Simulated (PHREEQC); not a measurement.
Part of a PHREEQC output (ion-association model, phreeqc.dat) (species under 1e-09 mol/kgw left out):

```
Initial solution 1.

-----------------------------Solution composition------------------------------

	Elements           Molality       Moles

	Al                5.771e-05   5.771e-05
	Br                2.816e-05   2.816e-05
	Ca                1.619e-02   1.619e-02
	Cl                1.555e-02   1.555e-02  Charge balance
	Cu(2)             1.437e-04   1.437e-04
	K                 2.048e-04   2.048e-04
	Mg                2.892e-03   2.892e-03
	Na                2.989e-02   2.989e-02
	S(6)              2.667e-02   2.667e-02

----------------------------Description of solution----------------------------

                                       pH  =   4.030
                                       pe  =  11.300
    Specific Conductance (µS/cm,  20°C)  = 4875
                        Density (g/cm³)  =   1.00237
                               Volume (L)  =   1.00216
                        Activity of water  =   0.999
                 Ionic strength (mol/kgw)  =   8.574e-02
                       Mass of water (kg)  =   1.000e+00
                 Total alkalinity (eq/kg)  =  -1.923e-04
                       Temperature (°C)  =  20.00
                  Electrical balance (eq)  =   4.385e-15
 Percent error, 100*(Cat-|An|)/(Cat+|An|)  =   0.00
                               Iterations  =   9
                                  Total H  = 1.110126e+02
                                  Total O  = 5.561288e+01

----------------------------Distribution of species----------------------------

                                               Log       Log       Log    mole V
   Species          Molality    Activity  Molality  Activity     Gamma  cm³/mol

   H+              1.121e-04   9.333e-05    -3.951    -4.030    -0.079      0.00
   H2O             5.551e+01   9.986e-01     1.744    -0.001     0.000     18.05
Al            5.771e-05
   AlSO4+          4.057e-05   3.197e-05    -4.392    -4.495    -0.103     (0)
   Al(SO4)2-       9.307e-06   7.334e-06    -5.031    -5.135    -0.103     (0)
   Al+3            7.548e-06   1.454e-06    -5.122    -5.837    -0.715    -40.87
   AlOH+2          2.732e-07   1.112e-07    -6.564    -6.954    -0.390    -26.99
   Al(OH)2+        7.449e-09   5.951e-09    -8.128    -8.225    -0.098     (0)
Br            2.816e-05
   Br-             2.816e-05   2.161e-05    -4.550    -4.665    -0.115     24.53
Ca            1.619e-02
   Ca+2            1.070e-02   4.399e-03    -1.970    -2.357    -0.386    -17.57
   CaSO4           5.483e-03   5.593e-03    -2.261    -2.252     0.009      7.30
   CaHSO4+         4.047e-06   3.203e-06    -5.393    -5.494    -0.102     (0)
Cl            1.555e-02
   Cl-             1.555e-02   1.212e-02    -1.808    -1.917    -0.108     18.14
   CuCl+           1.216e-06   9.502e-07    -5.915    -6.022    -0.107      2.29
   CuCl2           5.738e-09   5.852e-09    -8.241    -8.233     0.009     24.79
Cu(2)         1.437e-04
   Cu+2            8.882e-05   3.737e-05    -4.051    -4.427    -0.376    -25.98
   CuSO4           5.365e-05   5.472e-05    -4.270    -4.262     0.009     12.42
   CuCl+           1.216e-06   9.502e-07    -5.915    -6.022    -0.107      2.29
   CuCl2           5.738e-09   5.852e-09    -8.241    -8.233     0.009     24.79
   CuOH+           5.116e-09   3.999e-09    -8.291    -8.398    -0.107     (0)
K             2.048e-04
   K+              1.957e-04   1.520e-04    -3.708    -3.818    -0.110      9.04
   KSO4-           9.089e-06   7.260e-06    -5.042    -5.139    -0.098     34.20
Mg            2.892e-03
   Mg+2            1.766e-03   7.522e-04    -2.753    -3.124    -0.371    -21.02
   MgSO4           1.126e-03   1.149e-03    -2.948    -2.940     0.009      5.63
Na            2.989e-02
   Na+             2.885e-02   2.295e-02    -1.540    -1.639    -0.099     -1.40
   NaSO4-          1.035e-03   8.272e-04    -2.985    -3.082    -0.098     16.18
S(6)          2.667e-02
   SO4-2           1.882e-02   7.427e-03    -1.725    -2.129    -0.404     14.74
   CaSO4           5.483e-03   5.593e-03    -2.261    -2.252     0.009      7.30
   MgSO4           1.126e-03   1.149e-03    -2.948    -2.940     0.009      5.63
   NaSO4-          1.035e-03   8.272e-04    -2.985    -3.082    -0.098     16.18
   HSO4-           7.651e-05   6.056e-05    -4.116    -4.218    -0.102     40.14
   CuSO4           5.365e-05   5.472e-05    -4.270    -4.262     0.009     12.42
   AlSO4+          4.057e-05   3.197e-05    -4.392    -4.495    -0.103     (0)
   Al(SO4)2-       9.307e-06   7.334e-06    -5.031    -5.135    -0.103     (0)
   KSO4-           9.089e-06   7.260e-06    -5.042    -5.139    -0.098     34.20
   CaHSO4+         4.047e-06   3.203e-06    -5.393    -5.494    -0.102     (0)

------------------------------Saturation indices-------------------------------

  Phase               SI** log IAP   log K(293 K,   1 atm)

  Al(OH)3(a)       -4.88      6.25   11.13  Al(OH)3
  Alunite          -0.64     -1.41   -0.77  KAl3(SO4)2(OH)6
  Gibbsite         -2.14      6.25    8.40  Al(OH)3
  Gypsum            0.09     -4.49   -4.58  CaSO4:2H2O
  H2(g)           -30.70    -33.79   -3.09  H2
  H2O(g)           -1.63     -0.00    1.63  H2O
  Halite           -5.12     -3.56    1.57  NaCl
  O2(g)           -23.59    -26.45   -2.85  O2
  Sylvite          -6.61     -5.73    0.87  KCl

**For a gas, SI = log10(fugacity). Fugacity = pressure * phi / 1 atm.
  For ideal gases, phi = 1.
```

Q: What share of the Mg does its main species hold, and what mean charge does dissolved Mg carry?

A: Mg+2 holds 61 % of the Mg; over all its species the charge per Mg is 1.22.

No solid was allowed to form. Saturation is exceeded, for instance for Gypsum; the values hold only as long as no solid forms. Rows of some solids may be left out of the saturation table.
